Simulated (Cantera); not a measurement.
A Cantera script and its output.

```python
import numpy as np
import cantera as ct

gas = ct.Solution("gri30.yaml")
gas.TPX = 2925, 8000, {'CH4': 0.014, 'H2': 1, 'CO2': 0.019, 'N2': 0.044}
reactor = ct.IdealGasConstPressureReactor(gas, energy="off", clone=False)
net = ct.ReactorNet([reactor])
net.rtol, net.atol = 1e-08, 1e-18
show = ['CH4', 'H2', 'CO2', 'C2H4', 'C2H2', 'CH2O']
times = np.geomspace(0.0002, 30, 15)

steps = ct.SolutionArray(gas, extra=["t"])
rows = []
print(f"{'t/s':>10s}{'T/K':>9s}{'P/Pa':>11s}" + "".join(f"{s:>11s}" for s in show))
for t in times:
    while net.time < t:
        t_next = net.step()
        steps.append(gas.state, t=t_next)
    rows.append([np.interp(t, steps.t, y) for y in (steps.T, steps.P, *steps(*show).X.T)])
    print(f"{t:10.3e}{rows[-1][0]:9.1f}{rows[-1][1]:11.4g}" + "".join(f"{x:11.3e}" for x in rows[-1][2:]))
rate = np.gradient(steps.T, steps.t)
print("integrator steps:", len(steps.t))
if steps.T.max() > steps.T[0] + 200:
    print(f"time of steepest temperature rise: {steps.t[rate.argmax()]:.4e} s")
gas.TPX = 2925, 8000, {'CH4': 0.014, 'H2': 1, 'CO2': 0.019, 'N2': 0.044}
gas.equilibrate("TP")
print(f"equilibrium (TP): T = {gas.T:.1f} K  " + "  ".join(f"{s} {gas[s].X[0]:.3e}" for s in show))
```

It prints:

```
       t/s      T/K       P/Pa        CH4         H2        CO2       C2H4       C2H2       CH2O
 2.000e-04   2925.0       8000  1.744e-03  8.600e-01  1.589e-04  1.156e-05  3.681e-03  1.335e-06
 4.685e-04   2925.0       8000  4.283e-04  8.464e-01  4.275e-05  1.912e-06  4.121e-03  4.784e-07
 1.098e-03   2925.0       8000  1.726e-04  8.284e-01  3.720e-05  6.436e-07  2.592e-03  2.306e-07
 2.572e-03   2925.0       8000  3.848e-05  7.984e-01  2.534e-05  8.037e-08  6.590e-04  5.758e-08
 6.024e-03   2925.0       8000  2.263e-07  7.432e-01  1.890e-05  1.418e-10  3.630e-06  2.539e-09
 1.411e-02   2925.0       8000  6.722e-11  6.642e-01  1.786e-05  5.863e-17  3.373e-12  8.845e-10
 3.306e-02   2925.0       8000  1.141e-11  6.071e-01  1.727e-05  5.735e-18  5.457e-13  5.252e-10
 7.746e-02   2925.0       8000  9.188e-12  5.960e-01  1.713e-05  4.251e-18  4.438e-13  4.765e-10
 1.815e-01   2925.0       8000  9.159e-12  5.958e-01  1.713e-05  4.232e-18  4.425e-13  4.758e-10
 4.251e-01   2925.0       8000  9.159e-12  5.958e-01  1.713e-05  4.232e-18  4.425e-13  4.758e-10
 9.960e-01   2925.0       8000  9.159e-12  5.958e-01  1.713e-05  4.232e-18  4.425e-13  4.758e-10
 2.333e+00   2925.0       8000  9.159e-12  5.958e-01  1.713e-05  4.232e-18  4.425e-13  4.758e-10
 5.466e+00   2925.0       8000  9.159e-12  5.958e-01  1.713e-05  4.232e-18  4.425e-13  4.758e-10
 1.281e+01   2925.0       8000  9.159e-12  5.958e-01  1.713e-05  4.232e-18  4.425e-13  4.758e-10
 3.000e+01   2925.0       8000  9.159e-12  5.958e-01  1.713e-05  4.232e-18  4.425e-13  4.758e-10
integrator steps: 1985
equilibrium (TP): T = 2925.0 K  CH4 9.319e-12  H2 5.958e-01  CO2 1.713e-05  C2H4 4.299e-18  C2H2 4.494e-13  CH2O 4.758e-10
```

Model: GRI-Mech 3.0 (53 species, 325 reactions), integrated in Cantera.
